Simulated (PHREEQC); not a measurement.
Brine

Dissolve 3 mol MgCl2, 0.04 mol MgSO4 and 0.8 mol LiCl per kg of water at 25 °C. Closed to the air; pH follows from the charge balance.

All values are PHREEQC results (Pitzer model, pitzer.dat), not measurements.

Problem. Give the saturation index SI = log(IAP/K) of Hexahydrite (MgSO4:6H2O), Kieserite (MgSO4:H2O), Epsomite (MgSO4:7H2O), MgCl2_4H2O (MgCl2:4H2O), Bischofite (MgCl2:6H2O), before anything precipitates. Which could form?

Solution. Hexahydrite -1.35; Kieserite -1.74; Epsomite -1.25; MgCl2_4H2O -3.99; Bischofite -1.97. All of them are undersaturated.
